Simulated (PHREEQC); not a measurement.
Predominance of Fe at 25 °C: total Fe 1e-06 mol/kgw, Cl 0.096, Br 0.0012, in an inert sodium salt; pH is set by adding NaOH or an inert acid, and the ionic strength runs from 0.30 to 0.46 mol/kgw over the map. No CO2 enters from the air. The second axis is pe, inside the stability field of water, with full redox equilibrium. Only these solids could form: Hematite, Magnetite.  Each point names the form that holds most of the Fe.

The numbers come from PHREEQC with the ion-association model, wateq4f.dat.

**Question.** At pe = -2, how does the predominant form change with pH (grid from 3 to 13, step 1)?

**Answer.** Fe+2 at pH 3 to 6; Hematite (solid) at pH 7 to 13.

**Question.** At pe = -7, how does the predominant form change with pH (grid from 8 to 13, step 1)?

**Answer.** Fe+2 at pH 8; Magnetite (solid) at pH 9 to 10; Hematite (solid) at pH 11 to 13.

Phases and species missing from the database can't appear, and slow reactions may keep a real system off this map.  Solid Fe(OH)2 and iron metal are not in the database. Bromine and chlorine redox is not in the database.
